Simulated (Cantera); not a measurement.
A closed system holds: 1 mol SiC, 0.39 mol CO₂, 240 mol N₂, held at 1327 °C and 100000 Pa.

Method: chemical equilibrium by Gibbs-energy minimisation in Cantera with the NASA 1993 tables (ideal gas, pure condensed phases). Candidate condensed phases: C, Si, SiC, SiO₂, Si₂N₂O, Si₃N₄; 34 gas species. Rates play no part.

Base state: N₂ 0.999, CO 0.00117 (mole fractions); condensed: C(graphite) + Si₂N₂O(s).

Problem. What changes in the equilibrium state with this change: pressure from 100000 Pa to 1000 Pa?

Solution. 
```
species            before     after
----------------  -------  --------
N₂                  0.999     0.997
CO                0.00117   0.00258
SiO               9.01e-7  0.000351
C(graphite), mol     1.11         0
Si₂N₂O(s), mol      0.500    0.0736
SiC(s), mol             0     0.768
```
Mutual solubility and eutectic melting of coexisting phases are not modelled.
